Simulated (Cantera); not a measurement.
Input (Python, Cantera):

```python
import numpy as np
import cantera as ct

gas = ct.Solution("gri30.yaml")
gas.TPX = 1100, 100000, {'CH4': 0.026, 'O2': 0.0032, 'N2': 1}
reactor = ct.IdealGasConstPressureReactor(gas, energy="off", clone=False)
net = ct.ReactorNet([reactor])
net.rtol, net.atol = 1e-08, 1e-18
show = ['CH4', 'O2', 'CH2O', 'H2O2', 'CH2CO']
times = np.geomspace(0.0005, 100, 14)

steps = ct.SolutionArray(gas, extra=["t"])
rows = []
print(f"{'t/s':>10s}{'T/K':>9s}{'P/Pa':>11s}" + "".join(f"{s:>11s}" for s in show))
for t in times:
    while net.time < t:
        t_next = net.step()
        steps.append(gas.state, t=t_next)
    rows.append([np.interp(t, steps.t, y) for y in (steps.T, steps.P, *steps(*show).X.T)])
    print(f"{t:10.3e}{rows[-1][0]:9.1f}{rows[-1][1]:11.4g}" + "".join(f"{x:11.3e}" for x in rows[-1][2:]))
rate = np.gradient(steps.T, steps.t)
print("integrator steps:", len(steps.t))
if steps.T.max() > steps.T[0] + 200:
    print(f"time of steepest temperature rise: {steps.t[rate.argmax()]:.4e} s")
gas.TPX = 1100, 100000, {'CH4': 0.026, 'O2': 0.0032, 'N2': 1}
gas.equilibrate("TP")
print(f"equilibrium (TP): T = {gas.T:.1f} K  " + "  ".join(f"{s} {gas[s].X[0]:.3e}" for s in show))
```

Output:

```
       t/s      T/K       P/Pa        CH4         O2       CH2O       H2O2      CH2CO
 5.000e-04   1100.0      1e+05  2.526e-02  3.109e-03  6.316e-13  2.941e-12  1.037e-26
 1.279e-03   1100.0      1e+05  2.526e-02  3.109e-03  4.281e-12  1.547e-11  1.314e-24
 3.270e-03   1100.0      1e+05  2.526e-02  3.109e-03  3.063e-11  6.302e-11  1.795e-22
 8.362e-03   1100.0      1e+05  2.526e-02  3.109e-03  2.484e-10  1.763e-10  3.281e-20
 2.138e-02   1100.0      1e+05  2.526e-02  3.109e-03  2.295e-09  3.213e-10  8.223e-18
 5.468e-02   1100.0      1e+05  2.526e-02  3.109e-03  1.915e-08  3.312e-10  1.651e-15
 1.398e-01   1100.0      1e+05  2.526e-02  3.109e-03  9.934e-08  2.818e-10  9.279e-14
 3.576e-01   1100.0      1e+05  2.526e-02  3.109e-03  3.287e-07  2.885e-10  1.421e-12
 9.144e-01   1100.0      1e+05  2.526e-02  3.108e-03  9.084e-07  3.144e-10  1.440e-11
 2.338e+00   1100.0      1e+05  2.525e-02  3.106e-03  2.324e-06  3.790e-10  1.538e-10
 5.980e+00   1100.0      1e+05  2.524e-02  3.099e-03  5.409e-06  5.269e-10  2.238e-09
 1.529e+01   1100.0      1e+05  2.519e-02  3.073e-03  9.853e-06  7.624e-10  4.794e-08
 3.910e+01   1100.0      1e+05  2.501e-02  2.978e-03  1.228e-05  9.554e-10  1.135e-06
 1.000e+02   1100.0      1e+05  2.429e-02  2.533e-03  1.407e-05  1.307e-09  1.622e-05
integrator steps: 695
equilibrium (TP): T = 1100.0 K  CH4 1.324e-02  O2 6.201e-31  CH2O 6.393e-11  H2O2 8.553e-32  CH2CO 9.663e-10
```

Cantera simulation using GRI-Mech 3.0 (53 species, 325 reactions); the numbers are that mechanism's predictions, not measurements. GRI-Mech 3.0 stops at C3 and has no aromatics, soot or wall deposition, so with more carbon than oxygen in the feed, carbon stays in small species such as C2H2 where larger ones or solid carbon would form.
